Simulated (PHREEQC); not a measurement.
Model water analysis in mg/kgw, 45 °C, pH 5.66, pe 12.8: Na 1.65; K 0.293; Ca 0.328; Mg 0.115; Cl 0.318; S(6) as SO4 0.506; Alkalinity as HCO3 5.33; Cd 0.00482; Si as SiO2 0.0624; Ba 0.0348.

Valence states are taken as typed.

Equilibrium calculation in PHREEQC: ion-association model, wateq4f.dat.

```csv
quantity,before,after
CO2 (mol/kgw),0.000376,0.000186
HCO3- (mol/kgw),8.95e-5,8.84e-5
CaHCO3+ (mol/kgw),1.08e-8,1.07e-8
CaSO4 (mol/kgw),9.14e-9,9.14e-9
MgSO4 (mol/kgw),8.44e-9,8.44e-9
MgHCO3+ (mol/kgw),5.31e-9,5.25e-9
SI of Barite (BaSO4),-2.20,-2.20
SI of Quartz (SiO2),-2.28,-2.28
```

### Question
What was changed between the two runs?
(A) pH from 5.66 to 5.96 at the same alkalinity
(B) Si from 0.0624 to 0.125 mg/kgw
(C) all concentrations times 4 at the same typed pH

### Answer
A, pH from 5.66 to 5.96 at the same alkalinity

No solid was allowed to form. At this temperature some constants are extrapolated from 25 °C, and those without enthalpy data are left unchanged.
